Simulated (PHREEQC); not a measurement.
Part of a PHREEQC output (ion-association model, wateq4f.dat) (species under 1e-09 mol/kgw left out):

```
Initial solution 1.

-----------------------------Solution composition------------------------------

	Elements           Molality       Moles

	Ba                8.500e-04   8.500e-04
	Cl                1.700e-03   1.700e-03
	Cs                1.600e-04   1.600e-04
	F                 2.600e-03   2.600e-03
	K                 2.600e-03   2.600e-03
	S(6)              8.000e-05   8.000e-05

----------------------------Description of solution----------------------------

                                       pH  =   7.254      Charge balance
                                       pe  =   4.000
                        Activity of water  =   1.000
                 Ionic strength (mol/kgw)  =   5.330e-03
                       Mass of water (kg)  =   1.000e+00
                 Total alkalinity (eq/kg)  =   9.728e-19
                       Temperature (°C)  =  30.00
                  Electrical balance (eq)  =   6.611e-15
 Percent error, 100*(Cat-|An|)/(Cat+|An|)  =   0.00
                               Iterations  =   4
                                  Total H  = 1.110124e+02
                                  Total O  = 5.550654e+01

----------------------------Distribution of species----------------------------

                                               Log       Log       Log    mole V
   Species          Molality    Activity  Molality  Activity     Gamma  cm³/mol

   OH-             2.813e-07   2.598e-07    -6.551    -6.585    -0.035     (0)
   H+              5.981e-08   5.570e-08    -7.223    -7.254    -0.031      0.00
   H2O             5.551e+01   9.999e-01     1.744    -0.000     0.000     18.09
Ba            8.500e-04
   Ba+2            8.355e-04   6.135e-04    -3.078    -3.212    -0.134     (0)
   BaSO4           1.454e-05   1.456e-05    -4.837    -4.837     0.001     (0)
Cl            1.700e-03
   Cl-             1.700e-03   1.570e-03    -2.770    -2.804    -0.035     (0)
Cs            1.600e-04
   Cs+             1.600e-04   1.479e-04    -3.796    -3.830    -0.034     (0)
F             2.600e-03
   F-              2.600e-03   2.400e-03    -2.585    -2.620    -0.035     (0)
   HF              2.193e-07   2.196e-07    -6.659    -6.658     0.001     (0)
   HF2-            2.270e-09   2.096e-09    -8.644    -8.679    -0.035     (0)
K             2.600e-03
   K+              2.599e-03   2.400e-03    -2.585    -2.620    -0.035     (0)
   KSO4-           9.394e-07   8.701e-07    -6.027    -6.060    -0.033     (0)
S(6)          8.000e-05
   SO4-2           6.452e-05   4.735e-05    -4.190    -4.325    -0.134     (0)
   BaSO4           1.454e-05   1.456e-05    -4.837    -4.837     0.001     (0)
   KSO4-           9.394e-07   8.701e-07    -6.027    -6.060    -0.033     (0)

------------------------------Saturation indices-------------------------------

  Phase               SI** log IAP   log K(303 K,   1 atm)

  BaF2             -2.70     -8.45   -5.75  BaF2
  Barite            2.36     -7.54   -9.90  BaSO4
  H2(g)           -22.51    -25.68   -3.17  H2
  H2O(g)           -1.38     -0.00    1.38  H2O
  O2(g)           -36.51    -39.43   -2.93  O2

**For a gas, SI = log10(fugacity). Fugacity = pressure * phi / 1 atm.
  For ideal gases, phi = 1.
```

Question: What share of the Ba does its main species hold, and what mean charge does dissolved Ba carry?

Answer: Ba+2 holds 98 % of the Ba; over all its species the charge per Ba is 1.97.

Precipitation was switched off in this run. Saturation is exceeded, for instance for Barite; the values hold only as long as no solid forms. Rows of some solids may be left out of the saturation table. The pe isn't typed and stays at its default of 4, so the indices of metals, sulfur and redox gases mean little.
